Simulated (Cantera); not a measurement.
An isothermal, constant-pressure homogeneous reactor starts with C2H4 : O2 : N2 = 0.002 : 0.019 : 1 (molar parts), equivalence ratio 0.32, at 1450 K and 1500 Torr. Integrator tolerance rtol = 1e-08.

Cantera simulation using GRI-Mech 3.0 (53 species, 325 reactions); the numbers are that mechanism's predictions, not measurements. GRI-Mech 3.0 was tuned for natural gas; its chemistry of ethylene as a main component is partial and can be far from experiment.

### Question
What does this change do: 0.0035 parts CH4 added?

### Answer
| quantity | before | after |
|---|---|---|
| x(C2H4) at 2.00 s | <1e-12 (gas-phase equilibrium <1e-12) | <1e-12 (gas-phase equilibrium <1e-12) |
| x(O2) at 2.00 s | 0.0127 (gas-phase equilibrium 0.0126) | 0.00585 (gas-phase equilibrium 0.00577) |
| x(N2O) at 2.00 s | 2.57e-8 (gas-phase equilibrium 2.56e-8) | 1.74e-8 (gas-phase equilibrium 1.73e-8) |
| x(NO) at 2.00 s | 1.53e-6 (gas-phase equilibrium 0.000261) | 3.02e-6 (gas-phase equilibrium 0.000176) |
| x(CH2) at 2.00 s | <1e-12 (gas-phase equilibrium <1e-12) | <1e-12 (gas-phase equilibrium <1e-12) |
